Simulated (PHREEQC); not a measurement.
Part of a PHREEQC output (ion-association model, phreeqc.dat) (species under 1e-09 mol/kgw left out):

```
Initial solution 1.

-----------------------------Solution composition------------------------------

	Elements           Molality       Moles

	Cd                1.400e-01   1.400e-01
	Cl                3.200e-01   3.200e-01
	Na                4.000e-02   4.000e-02

----------------------------Description of solution----------------------------

                                       pH  =   5.358      Charge balance
                                       pe  =   4.000
    Specific Conductance (µS/cm,  20°C)  = 11308
                        Density (g/cm³)  =   1.02205
                               Volume (L)  =   1.00582
                        Activity of water  =   0.994
                 Ionic strength (mol/kgw)  =   1.841e-01
                       Mass of water (kg)  =   1.000e+00
                 Total alkalinity (eq/kg)  =  -1.824e-16
                       Temperature (°C)  =  20.00
                  Electrical balance (eq)  =   4.754e-14
 Percent error, 100*(Cat-|An|)/(Cat+|An|)  =   0.00
                               Iterations  =   8
                                  Total H  = 1.110124e+02
                                  Total O  = 5.550622e+01

----------------------------Distribution of species----------------------------

                                               Log       Log       Log    mole V
   Species          Molality    Activity  Molality  Activity     Gamma  cm³/mol

   H+              5.463e-06   4.381e-06    -5.263    -5.358    -0.096      0.00
   OH-             2.171e-09   1.553e-09    -8.663    -8.809    -0.145     -3.77
   H2O             5.551e+01   9.942e-01     1.744    -0.003     0.000     18.05
Cd            1.400e-01
   CdCl+           8.789e-02   6.607e-02    -1.056    -1.180    -0.124      5.97
   CdCl2           3.046e-02   3.178e-02    -1.516    -1.498     0.018     23.14
   Cd+2            1.874e-02   5.986e-03    -1.727    -2.223    -0.496    -18.21
   CdCl3-          2.904e-03   2.183e-03    -2.537    -2.661    -0.124     73.51
   CdOHCl          5.326e-06   5.556e-06    -5.274    -5.255     0.018     (0)
   CdOH+           1.031e-07   7.749e-08    -6.987    -7.111    -0.124     (0)
   Cd2OH+3         3.156e-08   2.420e-09    -7.501    -8.616    -1.115     (0)
Cl            3.200e-01
   Cl-             1.625e-01   1.176e-01    -0.789    -0.930    -0.141     18.26
   CdCl+           8.789e-02   6.607e-02    -1.056    -1.180    -0.124      5.97
   CdCl2           3.046e-02   3.178e-02    -1.516    -1.498     0.018     23.14
   CdCl3-          2.904e-03   2.183e-03    -2.537    -2.661    -0.124     73.51
   CdOHCl          5.326e-06   5.556e-06    -5.274    -5.255     0.018     (0)
Na            4.000e-02
   Na+             4.000e-02   3.015e-02    -1.398    -1.521    -0.123     -1.22

------------------------------Saturation indices-------------------------------

  Phase               SI** log IAP   log K(293 K,   1 atm)

  Cd(OH)2          -5.16      8.49   13.65  Cd(OH)2
  H2(g)           -18.76    -21.84   -3.09  H2
  H2O(g)           -1.64     -0.00    1.63  H2O
  Halite           -4.02     -2.45    1.57  NaCl
  O2(g)           -47.48    -50.34   -2.85  O2

**For a gas, SI = log10(fugacity). Fugacity = pressure * phi / 1 atm.
  For ideal gases, phi = 1.
```

Problem. What share of the Cl does its main species hold, and what mean charge does dissolved Cl carry?

Solution. Cl- holds 51 % of the Cl; over all its species the charge per Cl is -0.24.

Precipitation was switched off in this run. Species that the database lacks are ignored. Rows of some solids may be left out of the saturation table. The pe isn't typed and stays at its default of 4, so the indices of metals, sulfur and redox gases mean little. The printed conductance leaves out ions that have no diffusion coefficient in the database.
